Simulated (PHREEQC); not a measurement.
Consider water at 30 °C with 12 mmol/kgw HF, 160 mmol/kgw H2SiF6, 4.3 mmol/kgw H3PO4, 18 mmol/kgw H2SO4 and 30 mmol/kgw CO2. Closed to the air; pH follows from the charge balance.

The numbers come from PHREEQC with the ion-association model, phreeqc.dat.

The ionic strength comes out as 0.500 mol/kgw. What activity coefficients do SiF6-2, SO4-2, HF2-, HSO4-, F- get?

SiF6-2 0.21, SO4-2 0.20, HF2- 0.73, HSO4- 0.73, F- 0.63.

Precipitation was switched off in this run. Saturation is exceeded, for instance for Quartz (slow to form), Chalcedony (slow to form); the values hold only as long as no solid forms. Complexes and solids missing from the database can't appear. SiF6-2 is the database's only silicon fluoride.
